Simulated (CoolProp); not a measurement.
A single-stage vapour-compression cycle with the fluid: evaporating at 313.15 K (dew point), condensing at 333.15 K (bubble point), superheat 10 K, subcooling 5 K, compressor efficiency 0.7, no pressure losses. The same conditions are run with several fluids, on thermodynamics alone (safety and materials aside).

Values from CoolProp's reference Helmholtz-energy equation of state of each fluid (R1336mzz(Z): McLinden 2020; hydrogen sulfide: Lemmon 2006; R21: Platzer 1990; acetone: Lemmon 2006; R410A: Lemmon 2003; neopentane: Lemmon 2006). The equations of Platzer and Polt are older, rougher fits. Blends and air are pseudo-pure fits.

```
fluid             cooling COP  pressure ratio  discharge temperature (K)  refrigerating effect (kJ/kg)  volumetric capacity (kJ/m³)
----------------  -----------  --------------  -------------------------  ----------------------------  ---------------------------
R1336mzz(Z)              10.5            1.91                      341.5                           152                         1250
hydrogen sulfide         9.13            1.52                      368.7                           361                        16400
R21                      10.4            1.76                      358.7                           212                         2560
acetone                  10.6            2.04                      358.1                           500                          632
R410A                    8.35            1.59                      354.6                           147                        13400
neopentane               10.4            1.71                      340.3                           272                         2140
```
